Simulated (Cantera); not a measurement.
**Gas-phase reforming**

An isothermal, constant-pressure homogeneous reactor starts with CH4 : H2O = 1 : 3.3 (molar parts), at 1950 K and 1400000 Pa.

Model: GRI-Mech 3.0 (53 species, 325 reactions), integrated in Cantera. The pressure lies above the range GRI-Mech 3.0 was tuned for (to about 10 atm).

| t (s) | x CH4 | x H2O | x O2 | x CH2O | x H2 | x CH3 | x H2O2 |
|---|---|---|---|---|---|---|---|
| 0.000200 | 0.0606 | 0.631 | 1.13e-8 | 3.38e-5 | 0.230 | 0.000730 | 4.79e-10 |
| 0.000511 | 0.0366 | 0.581 | 7.04e-9 | 1.69e-5 | 0.287 | 0.000418 | 3.63e-10 |
| 0.00130 | 0.0262 | 0.517 | 4.35e-9 | 8.80e-6 | 0.346 | 0.000278 | 2.46e-10 |
| 0.00333 | 0.0197 | 0.444 | 2.64e-9 | 4.43e-6 | 0.407 | 0.000191 | 1.51e-10 |
| 0.00850 | 0.0113 | 0.382 | 1.75e-9 | 1.95e-6 | 0.460 | 0.000101 | 9.75e-11 |
| 0.0217 | 0.00299 | 0.350 | 1.38e-9 | 7.26e-7 | 0.491 | 2.59e-5 | 7.62e-11 |
| 0.0554 | 8.33e-5 | 0.344 | 1.32e-9 | 3.99e-7 | 0.497 | 7.21e-7 | 7.30e-11 |
| 0.141 | 6.14e-7 | 0.343 | 1.32e-9 | 3.90e-7 | 0.498 | 5.32e-9 | 7.32e-11 |
| 0.361 | 6.08e-7 | 0.343 | 1.32e-9 | 3.90e-7 | 0.498 | 5.27e-9 | 7.32e-11 |
| 0.922 | 6.08e-7 | 0.343 | 1.32e-9 | 3.90e-7 | 0.498 | 5.27e-9 | 7.32e-11 |
| 2.35 | 6.08e-7 | 0.343 | 1.32e-9 | 3.90e-7 | 0.498 | 5.27e-9 | 7.32e-11 |
| 6.01 | 6.08e-7 | 0.343 | 1.32e-9 | 3.90e-7 | 0.498 | 5.27e-9 | 7.32e-11 |
| 15.3 | 6.08e-7 | 0.343 | 1.32e-9 | 3.90e-7 | 0.498 | 5.27e-9 | 7.32e-11 |
| 39.2 | 6.08e-7 | 0.343 | 1.32e-9 | 3.90e-7 | 0.498 | 5.27e-9 | 7.32e-11 |
| 100 | 6.08e-7 | 0.343 | 1.32e-9 | 3.90e-7 | 0.498 | 5.27e-9 | 7.32e-11 |
x: mole fraction; the columns are a selection and need not sum to one.

Equilibrium at this temperature and pressure: CH4 6.63e-7, H2O 0.343, O2 1.32e-9, CH2O 3.90e-7, H2 0.498, CH3 5.75e-9, H2O2 7.32e-11 (gas phase only).
